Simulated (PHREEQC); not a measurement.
Part of a PHREEQC output (ion-association model, wateq4f.dat) (species under 1e-09 mol/kgw left out):

```
Initial solution 1.

-----------------------------Solution composition------------------------------

	Elements           Molality       Moles

	C(4)              3.202e-02   3.202e-02  Equilibrium with CO2(g)
	Cl                1.800e-02   1.800e-02
	Cu(2)             1.700e-01   1.700e-01
	Fe(3)             6.000e-03   6.000e-03
	S(6)              1.700e-01   1.700e-01

----------------------------Description of solution----------------------------

                                       pH  =   3.326      Charge balance
                                       pe  =   4.000
                        Activity of water  =   0.995
                 Ionic strength (mol/kgw)  =   3.428e-01
                       Mass of water (kg)  =   1.000e+00
                 Total alkalinity (eq/kg)  =  -1.200e-02
                       Total CO2 (mol/kg)  =   3.202e-02
                       Temperature (°C)  =  25.00
                  Electrical balance (eq)  =  -5.541e-11
 Percent error, 100*(Cat-|An|)/(Cat+|An|)  =  -0.00
                               Iterations  =  11
                                  Total H  = 1.110162e+02
                                  Total O  = 5.625213e+01

----------------------------Distribution of species----------------------------

                                               Log       Log       Log    mole V
   Species          Molality    Activity  Molality  Activity     Gamma  cm³/mol

   H+              6.078e-04   4.725e-04    -3.216    -3.326    -0.109      0.00
   H2O             5.551e+01   9.948e-01     1.744    -0.002     0.000     18.07
C(4)          3.202e-02
   CO2             3.146e-02   3.405e-02    -1.502    -1.468     0.034     (0)
   CuHCO3+         5.158e-04   3.772e-04    -3.288    -3.423    -0.136     (0)
   HCO3-           4.467e-05   3.188e-05    -4.350    -4.496    -0.146     (0)
   CuCO3           3.707e-07   4.011e-07    -6.431    -6.397     0.034     (0)
Cl            1.800e-02
   Cl-             1.691e-02   1.135e-02    -1.772    -1.945    -0.173     (0)
   CuCl+           1.063e-03   7.210e-04    -2.973    -3.142    -0.169     (0)
   FeCl+2          1.618e-05   3.981e-06    -4.791    -5.400    -0.609     (0)
   CuCl2           4.060e-06   4.393e-06    -5.392    -5.357     0.034     (0)
   FeCl2+          2.759e-07   2.017e-07    -6.559    -6.695    -0.136     (0)
Cu(2)         1.700e-01
   Cu+2            8.465e-02   2.361e-02    -1.072    -1.627    -0.555     (0)
   CuSO4           8.377e-02   9.065e-02    -1.077    -1.043     0.034     (0)
   CuCl+           1.063e-03   7.210e-04    -2.973    -3.142    -0.169     (0)
   CuHCO3+         5.158e-04   3.772e-04    -3.288    -3.423    -0.136     (0)
   CuCl2           4.060e-06   4.393e-06    -5.392    -5.357     0.034     (0)
   CuOH+           7.331e-07   4.970e-07    -6.135    -6.304    -0.169     (0)
   Cu2(OH)2+2      3.779e-07   1.081e-07    -6.423    -6.966    -0.544     (0)
   CuCO3           3.707e-07   4.011e-07    -6.431    -6.397     0.034     (0)
   Cu(OH)2         2.020e-09   2.186e-09    -8.695    -8.660     0.034     (0)
Fe(3)         6.000e-03
   FeSO4+          3.401e-03   2.396e-03    -2.468    -2.621    -0.152     (0)
   Fe(SO4)2-       1.348e-03   9.856e-04    -2.870    -3.006    -0.136     (0)
   FeOH+2          6.417e-04   1.579e-04    -3.193    -3.802    -0.609     (0)
   Fe(OH)2+        1.542e-04   1.101e-04    -3.812    -3.958    -0.146     (0)
   Fe+3            1.120e-04   1.162e-05    -3.951    -4.935    -0.984     (0)
   Fe2(OH)2+4      1.002e-04   6.711e-07    -3.999    -6.173    -2.174     (0)
   Fe3(OH)4+5      3.853e-05   1.544e-08    -4.414    -7.811    -3.397     (0)
   FeCl+2          1.618e-05   3.981e-06    -4.791    -5.400    -0.609     (0)
   FeHSO4+2        1.060e-05   3.031e-06    -4.975    -5.518    -0.544     (0)
   FeCl2+          2.759e-07   2.017e-07    -6.559    -6.695    -0.136     (0)
   Fe(OH)3         2.759e-08   2.985e-08    -7.559    -7.525     0.034     (0)
S(6)          1.700e-01
   CuSO4           8.377e-02   9.065e-02    -1.077    -1.043     0.034     (0)
   SO4-2           7.887e-02   1.881e-02    -1.103    -1.726    -0.623     (0)
   FeSO4+          3.401e-03   2.396e-03    -2.468    -2.621    -0.152     (0)
   Fe(SO4)2-       1.348e-03   9.856e-04    -2.870    -3.006    -0.136     (0)
   HSO4-           1.249e-03   8.640e-04    -2.903    -3.063    -0.160     (0)
   FeHSO4+2        1.060e-05   3.031e-06    -4.975    -5.518    -0.544     (0)

------------------------------Saturation indices-------------------------------

  Phase               SI** log IAP   log K(298 K,   1 atm)

  Antlerite        -1.60      6.69    8.29  Cu3(OH)4SO4
  Atacamite        -2.57      4.77    7.34  Cu2(OH)3Cl
  Azurite          -4.33     -0.58    3.75  Cu3(OH)2(CO3)2
  Brochantite      -3.63     11.71   15.34  Cu4(OH)6SO4
  Chalcanthite     -0.72     -3.36   -2.64  CuSO4:5H2O
  CO2(g)            0.00     -1.47   -1.47  CO2
  Cu(OH)2          -3.62      5.02    8.64  Cu(OH)2
  CuCO3            -3.50    -13.13   -9.63  CuCO3
  CuOCuSO4         -9.86      1.67   11.53  CuO:CuSO4
  CuSO4            -6.36     -3.35    3.01  CuSO4
  Fe(OH)2.7Cl.3     6.49      3.45   -3.04  Fe(OH)2.7Cl0.3
  Fe(OH)3(a)        0.14      5.04    4.89  Fe(OH)3
  Goethite          6.04      5.04   -1.00  FeOOH
  H2(g)           -14.65    -17.80   -3.15  H2
  H2O(g)           -1.51     -0.00    1.51  H2O
  Hematite         14.08     10.08   -4.01  Fe2O3
  JarositeH         3.75     -1.64   -5.39  (H3O)Fe3(SO4)2(OH)6
  Langite          -5.09     11.70   16.79  Cu4(OH)6SO4:H2O
  Maghemite         3.69     10.08    6.39  Fe2O3
  Malachite        -2.93      2.22    5.15  Cu2(OH)2CO3
  Melanothallite   -9.25     -5.52    3.73  CuCl2
  O2(g)           -53.89    -56.78   -2.89  O2
  Tenorite         -2.60      5.02    7.62  CuO

**For a gas, SI = log10(fugacity). Fugacity = pressure * phi / 1 atm.
  For ideal gases, phi = 1.
```

### Question
What share of the S does its main species hold, and what mean charge does dissolved S carry?

### Answer
CuSO4 holds 49 % of the S; over all its species the charge per S is -0.92.

This is a speciation only: nothing precipitates in the calculation. Examples of supersaturated solids here: Fe(OH)3(a), Hematite (slow to form). Others may be too. Rows of some solids may be left out of the saturation table. The pe isn't typed and stays at its default of 4, so the indices of metals, sulfur and redox gases mean little.
